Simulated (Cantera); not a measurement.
A closed system holds: 1 mol C₂H₄, 0.013 mol O₂, 12 mol N₂, equilibrated at 2675 °C and 1.70 mbar.

Cantera equilibrium calculation (NASA polynomials, part measured and part estimated; ideal gas, pure solids and liquids). Candidate condensed phases: C, C₆H₆, C₇H₈, C₈H₁₈, H₂O; 136 gas species. Equilibrium is a limit: real reactors are often held back by kinetics, nucleation or transport.

Base state: N₂ 0.700, H 0.222, CN 0.0285, C₃ 0.0207, C 0.0105, HCN 0.00608, H₂ 0.00465, C₂ 0.00357 (mole fractions); condensed: gas only.

Question: What changes in the equilibrium state with this change: N₂ from 12 to 6.6 mol?

Answer: 
```csv
species,before,after
N₂,0.700,0.567
H,0.222,0.324
C₃,0.0207,0.0353
C,0.0105,0.0126
CN,0.0285,0.0306
C₂H₂ (acetylene),8.45e-5,0.000256
C₅,0.000110,0.000268
H₂,0.00465,0.00988
```

Question: What changes in the equilibrium state with this change: pressure from 1.70 mbar to 13.3 mbar?

Answer: 
```json
[
 {"species": "N₂", "before": "0.700", "after": "0.734"},
 {"species": "H", "before": "0.222", "after": "0.175"},
 {"species": "HCN", "before": "0.00608", "after": "0.0236"},
 {"species": "H₂", "before": "0.00465", "after": "0.0227"},
 {"species": "C", "before": "0.0105", "after": "0.00230"},
 {"species": "CN", "before": "0.0285", "after": "0.0178"},
 {"species": "C₃", "before": "0.0207", "after": "0.0133"},
 {"species": "C₄H₂", "before": "6.40e-7", "after": "2.70e-5"},
 {"species": "C₂H₂ (acetylene)", "before": "8.45e-5", "after": "0.00121"},
 {"species": "HNC", "before": "0.00110", "after": "0.00427"},
 {"species": "C₂N₂", "before": "0.000180", "after": "0.000556"},
 {"species": "C(graphite), mol", "before": "0", "after": "0.413"}
]
```
